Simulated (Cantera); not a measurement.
A freely propagating, adiabatic, planar premixed flame of CO : H2 : CH4 : O2 : N2 = 1 : 0.72 : 0.65 : 1.8 : 6.77 (molar parts), unburnt at 700 K and 45000 Pa; mixture-averaged transport, grid criteria slope 0.08 and curve 0.16, no radiation.

Detailed kinetics in Cantera: GRI-Mech 3.0 (53 species, 325 reactions). Burning velocities carry a grid error of a few per cent, more on coarse grids.

Problem. How do the results move with these cheaper or finer settings: unity-Lewis-number transport; multicomponent transport; multicomponent+Soret transport; grid criteria slope 0.5, curve 1; grid criteria slope 0.25, curve 0.5; grid criteria slope 0.03, curve 0.06?

Solution. 
```csv
setting,laminar burning velocity,thermal thickness,peak x(H2O2),peak x(CH2O),grid points
as above,382 cm/s,0.543 mm,2.57e-6,0.000800,169
unity-Lewis-number transport,248 cm/s,0.600 mm,1.91e-6,0.000629,154
multicomponent transport,379 cm/s,0.545 mm,2.59e-6,0.000797,169
multicomponent+Soret transport,372 cm/s,0.540 mm,2.63e-6,0.000790,169
"grid criteria slope 0.5, curve 1",414 cm/s,0.650 mm,2.56e-6,0.000778,50
"grid criteria slope 0.25, curve 0.5",395 cm/s,0.583 mm,2.51e-6,0.000788,69
"grid criteria slope 0.03, curve 0.06",377 cm/s,0.533 mm,2.56e-6,0.000801,376
```
The base run took around 8 core-seconds (rough).
Unity Lewis numbers drop preferential diffusion, which matters most where H2 and H carry the flame; Soret adds thermal diffusion.
